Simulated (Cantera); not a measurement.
A Cantera script and what it prints.

```python
import numpy as np
import cantera as ct

gas_names = """
    O3 TiCL4 TiO CL2
""".split()
cond_names = """
    TiO2(ru) TiO2(L) TiO(a) TiO(b) TiO(L) Ti3O5(a) Ti3O5(b) Ti3O5(L)
""".split()


# ... load() reads the species with a 1 bar reference pressure and builds the phases ...
species = {s.name: s for s in load("nasa_gas.yaml", gas_names) + load("nasa_condensed.yaml", cond_names)}
# Each term lists the table entries of one substance; the one whose range holds T is used.
reactions = {
    '3 TiO2 = O3(g) + 3 TiO':
        [(-3, ['TiO2(ru)', 'TiO2(L)']), (1, ['O3']), (3, ['TiO(a)', 'TiO(b)', 'TiO(L)'])],
    '2 TiCl4(g) + Ti3O5 = 5 TiO(g) + 4 Cl2(g)':
        [(-2, ['TiCL4']), (-1, ['Ti3O5(a)', 'Ti3O5(b)', 'Ti3O5(L)']), (5, ['TiO']), (4, ['CL2'])],
}


def pick(names, T):
    return next(species[n] for n in names if species[n].thermo.min_temp <= T <= species[n].thermo.max_temp)


results = []
for label, terms in reactions.items():
    print(label)
    print("     T/K   dH/kJ  dS/(J/K)   dG/kJ   log10 K")
    for T in [1975, 2075, 2175, 2275, 2375]:
        used = [(nu, pick(names, T)) for nu, names in terms]
        dH = sum(nu * s.thermo.h(T) for nu, s in used) / 1e6
        dS = sum(nu * s.thermo.s(T) for nu, s in used) / 1e3
        dG = dH - T * dS / 1e3
        logK = -dG * 1e6 / (ct.gas_constant * T * np.log(10))
        results.append((label, T, dH, dS, dG, logK, [s.name for _, s in used]))
        print(f"{T:8g} {dH:8.1f} {dS:8.1f} {dG:8.1f} {logK:8.2f}")
```

Output:

```
3 TiO2 = O3(g) + 3 TiO
     T/K   dH/kJ  dS/(J/K)   dG/kJ   log10 K
    1975   1389.6    216.0    963.0   -25.47
    2075   1519.9    280.4    938.0   -23.61
    2175   1319.7    186.4    914.2   -21.95
    2275   1317.0    185.3    895.6   -20.56
    2375   1314.6    184.2    877.1   -19.29
2 TiCl4(g) + Ti3O5 = 5 TiO(g) + 4 Cl2(g)
     T/K   dH/kJ  dS/(J/K)   dG/kJ   log10 K
    1975   4089.5   1034.5   2046.3   -54.12
    2075   3904.9    944.5   1945.2   -48.97
    2175   3891.5    938.1   1851.1   -44.45
    2275   3878.3    932.2   1757.6   -40.35
    2375   3865.2    926.6   1664.6   -36.61
```

Cantera with NASA thermochemical tables; ideal gases at 1 bar, condensed phases pure. TiO: taken at fixed stoichiometry. Condensed species are held in their standard states even where they would react or evaporate.
